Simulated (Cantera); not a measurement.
# Carbothermic reduction: CuO + CO + N2 + C

Feed: 1 mol CuO, 4 mol CO, a varied amount of N2, 2.7 mol C, at 360 Pa.

Method: chemical equilibrium by Gibbs-energy minimisation in Cantera with the NASA 1993 tables (ideal gas, pure condensed phases). Candidate condensed phases: C, Cu, CuO, Cu2O; 27 gas species. Equilibrium is a limit: real reactors are often held back by kinetics, nucleation or transport.

Question: Map the stable condensed phases over T = 1648, 1698, 1748, 1798, 1848, 1898, 1948, 1998, 2048, 2098, 2148, 2198, 2248 K and n(N2) in mol = 0.28, 0.96, 1.6, 2.3, 3, 3.7, 4.3, 5, 5.7, 6.4, 7, 7.7.

Answer: 
```
T in K \ n(N2) in mol
         0.28 0.96  1.6  2.3    3  3.7  4.3    5  5.7  6.4    7  7.7
   2248     A    A    A    A    A    A    A    A    A    A    A    A
   2198     A    A    A    A    A    A    A    A    A    A    A    A
   2148     A    A    A    A    A    A    A    A    A    A    A    A
   2098     A    A    A    A    A    A    A    A    A    A    A    A
   2048     A    A    A    A    A    A    A    A    A    A    A    A
   1998     A    A    A    A    A    A    A    A    A    A    A    A
   1948     A    A    A    A    A    A    A    A    A    A    A    A
   1898     A    A    A    A    A    A    A    A    A    A    A    A
   1848     A    A    A    A    A    A    A    A    A    A    A    A
   1798     B    A    A    A    A    A    A    A    A    A    A    A
   1748     B    B    B    B    B    B    B    B    B    A    A    A
   1698     B    B    B    B    B    B    B    B    B    B    B    B
   1648     B    B    B    B    B    B    B    B    B    B    B    B
```
A: C; B: C + Cu.
